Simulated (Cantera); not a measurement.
Cantera run, input and output.

```python
import numpy as np
import cantera as ct

gas = ct.Solution("gri30.yaml")
gas.TPX = 1250, 190000, {'C2H6': 0.0026, 'O2': 0.12, 'N2': 1}
reactor = ct.IdealGasConstPressureReactor(gas, energy="off", clone=False)
net = ct.ReactorNet([reactor])
net.rtol, net.atol = 1e-08, 1e-18
show = ['C2H6', 'O2', 'CH2O', 'H', 'O', 'CH2']
times = np.geomspace(4e-06, 60, 13)

steps = ct.SolutionArray(gas, extra=["t"])
rows = []
print(f"{'t/s':>10s}{'T/K':>9s}{'P/Pa':>11s}" + "".join(f"{s:>11s}" for s in show))
for t in times:
    while net.time < t:
        t_next = net.step()
        steps.append(gas.state, t=t_next)
    rows.append([np.interp(t, steps.t, y) for y in (steps.T, steps.P, *steps(*show).X.T)])
    print(f"{t:10.3e}{rows[-1][0]:9.1f}{rows[-1][1]:11.4g}" + "".join(f"{x:11.3e}" for x in rows[-1][2:]))
rate = np.gradient(steps.T, steps.t)
print("integrator steps:", len(steps.t))
if steps.T.max() > steps.T[0] + 200:
    print(f"time of steepest temperature rise: {steps.t[rate.argmax()]:.4e} s")
gas.TPX = 1250, 190000, {'C2H6': 0.0026, 'O2': 0.12, 'N2': 1}
gas.equilibrate("TP")
print(f"equilibrium (TP): T = {gas.T:.1f} K  " + "  ".join(f"{s} {gas[s].X[0]:.3e}" for s in show))
```

Result:

```
       t/s      T/K       P/Pa       C2H6         O2       CH2O          H          O        CH2
 4.000e-06   1250.0    1.9e+05  2.316e-03  1.069e-01  2.663e-10  8.925e-11  8.976e-11  4.891e-16
 1.585e-05   1250.0    1.9e+05  2.316e-03  1.069e-01  4.196e-09  6.750e-10  9.285e-10  1.746e-14
 6.282e-05   1250.0    1.9e+05  2.315e-03  1.069e-01  6.583e-08  5.609e-09  8.082e-09  5.030e-13
 2.489e-04   1250.0    1.9e+05  2.302e-03  1.069e-01  1.642e-06  8.145e-08  1.068e-07  1.598e-11
 9.865e-04   1250.0    1.9e+05  1.297e-03  1.061e-01  5.211e-05  2.558e-06  3.523e-06  1.822e-09
 3.909e-03   1250.0    1.9e+05  3.914e-19  9.951e-02  2.409e-11  1.776e-06  5.997e-05  5.964e-14
 1.549e-02   1250.0    1.9e+05  1.214e-26  9.880e-02  3.328e-14  1.377e-07  9.845e-06  1.132e-16
 6.139e-02   1250.0    1.9e+05  1.302e-28  9.868e-02  1.243e-15  3.200e-09  7.333e-07  1.216e-18
 2.433e-01   1250.0    1.9e+05  2.960e-31  9.867e-02  6.973e-17  6.455e-11  5.952e-08  1.952e-20
 9.641e-01   1250.0    1.9e+05  9.353e-32  9.867e-02  1.379e-17  1.035e-11  1.894e-08  2.122e-21
 3.821e+00   1250.0    1.9e+05  7.004e-32  9.867e-02  1.145e-17  8.367e-12  1.594e-08  1.608e-21
 1.514e+01   1250.0    1.9e+05  6.400e-32  9.867e-02  1.093e-17  8.328e-12  1.588e-08  1.532e-21
 6.000e+01   1250.0    1.9e+05  4.574e-32  9.867e-02  9.233e-18  8.328e-12  1.588e-08  1.294e-21
integrator steps: 2053
equilibrium (TP): T = 1250.0 K  C2H6 1.319e-70  O2 9.857e-02  CH2O 2.940e-25  H 8.330e-12  O 1.587e-08  CH2 2.033e-41
```

Cantera simulation using GRI-Mech 3.0 (53 species, 325 reactions); the numbers are that mechanism's predictions, not measurements.
